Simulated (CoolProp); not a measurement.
A simple Rankine cycle with R1234ze(Z): condensing at 329.15 K, boiler at 2.98 MPa, turbine inlet 415.8 K, turbine efficiency 0.6, pump efficiency 0.6, no recuperator. Each further row changes one setting.

Model: reference Helmholtz-energy equation of state, Akasaka 2019, in CoolProp.

| case | thermal efficiency (%) | net work (kJ/kg) | heat in (kJ/kg) | turbine exit temperature (K) | volume ratio over the turbine |
|---|---|---|---|---|---|
| as stated | [?] | 17.6 | 217 | [?] | 9.39 |
| turbine inlet 435.8 K | 8.6 | 21.8 | 254 | 375.3 | 7.92 |
| condensing temperature 321.15 K | 8.9 | 20.3 | 228 | 337.7 | 11.9 |
| boiler pressure 2.09 MPa | 7.5 | 18.4 | 245 | 370.3 | [?] |
| turbine efficiency 0.5 | 6.5 | 14.0 | 217 | 346.5 | [?] |

**Question.** Fill in the missing entries.

**Answer.** 
- as stated, thermal efficiency (%): 8.1
- as stated, turbine exit temperature (K): 343.0
- boiler pressure 2.09 MPa, volume ratio over the turbine: 5.16
- turbine efficiency 0.5, volume ratio over the turbine: 9.53
